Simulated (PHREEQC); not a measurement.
PHREEQC input (ion-association model, phreeqc.dat):

```
SOLUTION 1
  temp 25
  units mmol/kgw
  pH 7 charge
  S(-2) 4.9
  Cl 5.2
  Fe(2) 2.6
END
```

Output (species under 1e-10 mol/kgw left out):

```
Initial solution 1.

-----------------------------Solution composition------------------------------

	Elements           Molality       Moles

	Cl                5.200e-03   5.200e-03
	Fe(2)             2.600e-03   2.600e-03
	S(-2)             4.900e-03   4.900e-03

----------------------------Description of solution----------------------------

                                       pH  =   4.009      Charge balance
                                       pe  =   4.000
    Specific Conductance (µS/cm,  25°C)  = 647
                        Density (g/cm³)  =   0.99732
                               Volume (L)  =   1.00318
                        Activity of water  =   1.000
                 Ionic strength (mol/kgw)  =   7.731e-03
                       Mass of water (kg)  =   1.000e+00
                 Total alkalinity (eq/kg)  =  -6.559e-17
                       Temperature (°C)  =  25.00
                  Electrical balance (eq)  =   6.415e-17
 Percent error, 100*(Cat-|An|)/(Cat+|An|)  =   0.00
                               Iterations  =  10
                                  Total H  = 1.110222e+02
                                  Total O  = 5.550622e+01

----------------------------Distribution of species----------------------------

                                               Log       Log       Log    mole V
   Species          Molality    Activity  Molality  Activity     Gamma  cm³/mol

   H+              1.062e-04   9.788e-05    -3.974    -4.009    -0.036      0.00
   OH-             1.135e-10   1.034e-10    -9.945    -9.986    -0.041     -4.05
   H2O             5.551e+01   9.998e-01     1.744    -0.000     0.000     18.07
Cl            5.200e-03
   Cl-             5.187e-03   4.726e-03    -2.285    -2.326    -0.040     18.13
   FeCl+           1.276e-05   1.164e-05    -4.894    -4.934    -0.040     (0)
Fe(2)         2.600e-03
   Fe+2            2.537e-03   1.784e-03    -2.596    -2.749    -0.153    -21.96
   Fe(HS)2         4.999e-05   5.007e-05    -4.301    -4.300     0.001     (0)
   FeCl+           1.276e-05   1.164e-05    -4.894    -4.934    -0.040     (0)
   Fe(HS)3-        3.355e-08   3.060e-08    -7.474    -7.514    -0.040     (0)
   FeOH+           6.308e-09   5.763e-09    -8.200    -8.239    -0.039     (0)
S(-2)         4.900e-03
   H2S             4.794e-03   4.802e-03    -2.319    -2.319     0.001     37.16
   Fe(HS)2         4.999e-05   5.007e-05    -4.301    -4.300     0.001     (0)
   HS-             6.163e-06   5.611e-06    -5.210    -5.251    -0.041     20.66
   Fe(HS)3-        3.355e-08   3.060e-08    -7.474    -7.514    -0.040     (0)

------------------------------Saturation indices-------------------------------

  Phase               SI** log IAP   log K(298 K,   1 atm)

  FeS(ppt)         -0.08     -3.99   -3.92  FeS
  H2(g)           -16.07    -19.17   -3.10  H2
  H2O(g)           -1.50     -0.00    1.50  H2O
  H2S(g)           -1.27     -9.26   -7.99  H2S
  Mackinawite       0.66     -3.99   -4.65  FeS
  O2(g)           -51.15    -54.04   -2.89  O2
  Pyrite           21.25      2.77  -18.48  FeS2
  Sulfur            8.82     13.70    4.88  S

**For a gas, SI = log10(fugacity). Fugacity = pressure * phi / 1 atm.
  For ideal gases, phi = 1.
```

This is a speciation only: nothing precipitates in the calculation. Examples of supersaturated solids here: Mackinawite. Others may be too. Complexes and solids missing from the database can't appear. Rows of some solids may be left out of the saturation table. The pe isn't typed and stays at its default of 4, so the indices of metals, sulfur and redox gases mean little.
